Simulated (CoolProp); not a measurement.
A single-stage vapour-compression cycle with the fluid: evaporating at 280.15 K (dew point), condensing at 302.15 K (bubble point), superheat 10 K, subcooling 0 K, compressor efficiency 0.8, no pressure losses. The same conditions are run with several fluids, on thermodynamics alone (safety and materials aside).

Computed with CoolProp (reference Helmholtz-energy equation of state of each fluid (cyclopentane: Gedanitz 2015; n-perfluorobutane: Gao 2022; R1132(E): Akasaka 2024; fluoroethane (R161): Wu 2012; acetone: Lemmon 2006; R407C: Lemmon 2003)). Blends and air are pseudo-pure fits.

Q: Rank cyclopentane, n-perfluorobutane, R1132(E), fluoroethane (R161), acetone, R407C by cooling COP, highest first.

A: cyclopentane (9.59), acetone (9.53), fluoroethane (R161) (9.04), n-perfluorobutane (8.81), R1132(E) (8.61), R407C (6.90)

```json
[
 {"fluid": "cyclopentane", "pressure ratio": "2.50", "discharge temperature (K)": "324.0", "refrigerating effect (kJ/kg)": "391", "volumetric capacity (kJ/m³)": "227"},
 {"fluid": "n-perfluorobutane", "pressure ratio": "2.11", "discharge temperature (K)": "302.7", "refrigerating effect (kJ/kg)": "78.2", "volumetric capacity (kJ/m³)": "1170"},
 {"fluid": "R1132(E)", "pressure ratio": "1.82", "discharge temperature (K)": "324.5", "refrigerating effect (kJ/kg)": "212", "volumetric capacity (kJ/m³)": "6640"},
 {"fluid": "fluoroethane (R161)", "pressure ratio": "1.88", "discharge temperature (K)": "325.7", "refrigerating effect (kJ/kg)": "333", "volumetric capacity (kJ/m³)": "4030"},
 {"fluid": "acetone", "pressure ratio": "2.73", "discharge temperature (K)": "332.1", "refrigerating effect (kJ/kg)": "518", "volumetric capacity (kJ/m³)": "168"},
 {"fluid": "R407C", "pressure ratio": "2.26", "discharge temperature (K)": "329.8", "refrigerating effect (kJ/kg)": "180", "volumetric capacity (kJ/m³)": "4220"}
]
```
